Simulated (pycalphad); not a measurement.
All values are pycalphad results on the COST 507 light-alloy database (1999) (1 atm), not direct measurements. The data set is of 1999 and partly superseded. Kinetics are ignored, which matters at the lower temperatures.

### Question
Which phases does B-42 at.% Hf hold at 794 °C, with what compositions and amounts?

### Answer
B2M with 33.3 at.% Hf and BM with 50.0 at.% Hf. The lever rule gives (42 − 33.3)/(50.0 − 33.3) = 0.52 of BM and 0.48 of B2M.

### Question
Which phases does B-30 at.% Hf hold at 794 °C, with what compositions and amounts?

### Answer
β-boron with none at.% Hf and B2M with 33.3 at.% Hf. The lever rule gives (30 − 0.0)/(33.3 − 0.0) = 0.90 of B2M and 0.10 of β-boron.

### Question
Which phases does B-30 at.% Hf hold at 1757 °C, with what compositions and amounts?

### Answer
β-boron with none at.% Hf and B2M with 33.3 at.% Hf. The lever rule gives (30 − 0.0)/(33.3 − 0.0) = 0.90 of B2M and 0.10 of β-boron.

### Question
Which phases does B-38 at.% Hf hold at 397 °C, with what compositions and amounts?

### Answer
B2M with 33.3 at.% Hf and BM with 50.0 at.% Hf. The lever rule gives (38 − 33.3)/(50.0 − 33.3) = 0.28 of BM and 0.72 of B2M.

Database names, with the compositions (at.%) that they take in these runs: B2M: B 67 Hf 33; BM: B 50 Hf 50. An entry "none" or "no" means that the model of the phase leaves that element out.
